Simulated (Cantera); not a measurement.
Cantera run, input and output.

```python
import numpy as np
import cantera as ct

gas = ct.Solution("gri30.yaml")
gas.TPX = 1300, 360000, {'CH2O': 0.014, 'O2': 0.023, 'N2': 1}
reactor = ct.IdealGasConstPressureReactor(gas, energy="off", clone=False)
net = ct.ReactorNet([reactor])
net.rtol, net.atol = 1e-08, 1e-18
show = ['CH2O', 'O2', 'HO2', 'H2O2', 'CH3', 'NO']
times = np.geomspace(1e-05, 80, 12)

steps = ct.SolutionArray(gas, extra=["t"])
rows = []
print(f"{'t/s':>10s}{'T/K':>9s}{'P/Pa':>11s}" + "".join(f"{s:>11s}" for s in show))
for t in times:
    while net.time < t:
        t_next = net.step()
        steps.append(gas.state, t=t_next)
    rows.append([np.interp(t, steps.t, y) for y in (steps.T, steps.P, *steps(*show).X.T)])
    print(f"{t:10.3e}{rows[-1][0]:9.1f}{rows[-1][1]:11.4g}" + "".join(f"{x:11.3e}" for x in rows[-1][2:]))
rate = np.gradient(steps.T, steps.t)
print("integrator steps:", len(steps.t))
if steps.T.max() > steps.T[0] + 200:
    print(f"time of steepest temperature rise: {steps.t[rate.argmax()]:.4e} s")
gas.TPX = 1300, 360000, {'CH2O': 0.014, 'O2': 0.023, 'N2': 1}
gas.equilibrate("TP")
print(f"equilibrium (TP): T = {gas.T:.1f} K  " + "  ".join(f"{s} {gas[s].X[0]:.3e}" for s in show))
```

It prints:

```
       t/s      T/K       P/Pa       CH2O         O2        HO2       H2O2        CH3         NO
 1.000e-05   1300.0    3.6e+05  1.350e-02  2.217e-02  4.022e-06  6.716e-07  2.245e-13  2.487e-17
 4.242e-05   1300.0    3.6e+05  1.341e-02  2.212e-02  3.307e-05  1.327e-05  1.906e-11  9.720e-16
 1.799e-04   1300.0    3.6e+05  5.445e-03  1.917e-02  3.162e-04  3.359e-04  1.783e-09  4.586e-12
 7.632e-04   1300.0    3.6e+05  3.740e-11  1.171e-02  9.009e-06  4.027e-07  1.486e-15  4.846e-07
 3.238e-03   1300.0    3.6e+05  6.334e-13  9.251e-03  3.828e-06  1.317e-07  1.846e-18  6.052e-07
 1.373e-02   1300.0    3.6e+05  7.369e-16  8.718e-03  5.169e-07  1.710e-08 -1.154e-17  6.250e-07
 5.825e-02   1300.0    3.6e+05 -2.990e-18  8.678e-03  2.582e-08  1.587e-09  6.050e-18  6.435e-07
 2.471e-01   1300.0    3.6e+05  5.328e-19  8.678e-03  2.750e-09  2.661e-10 -2.613e-18  6.538e-07
 1.048e+00   1300.0    3.6e+05 -2.319e-21  8.678e-03  1.751e-09  1.333e-10  1.453e-22  6.548e-07
 4.446e+00   1300.0    3.6e+05  1.324e-22  8.678e-03  1.737e-09  1.309e-10  2.281e-30  6.550e-07
 1.886e+01   1300.0    3.6e+05  1.324e-22  8.678e-03  1.737e-09  1.309e-10  1.989e-30  6.555e-07
 8.000e+01   1300.0    3.6e+05  1.324e-22  8.678e-03  1.737e-09  1.309e-10  1.094e-30  6.579e-07
integrator steps: 2245
equilibrium (TP): T = 1300.0 K  CH2O 1.331e-22  O2 8.634e-03  HO2 1.730e-09  H2O2 1.305e-10  CH3 3.338e-35  NO 8.926e-05
```

Detailed kinetics in Cantera: GRI-Mech 3.0 (53 species, 325 reactions).
